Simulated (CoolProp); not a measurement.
The fluid at 298.15 K and 0.33 MPa is throttled through a valve to 0.204 MPa with no heat exchange. The same conditions are run with several fluids, on thermodynamics alone (safety and materials aside).

The numbers come from the reference Helmholtz-energy equation of state of each fluid (sulfur hexafluoride: Guder 2009; propane: Lemmon 2009; R1123: Akasaka 2020; R152A: Outcalt 1996; chloromethane (R40): Thol 2014) in CoolProp.

```csv
fluid,temperature change (K),final density (kg/m³)
sulfur hexafluoride,-1.2,12.4
propane,-2.3,3.78
R1123,-1.7,6.95
R152A,-3.7,5.77
chloromethane (R40),-4.8,4.39
```
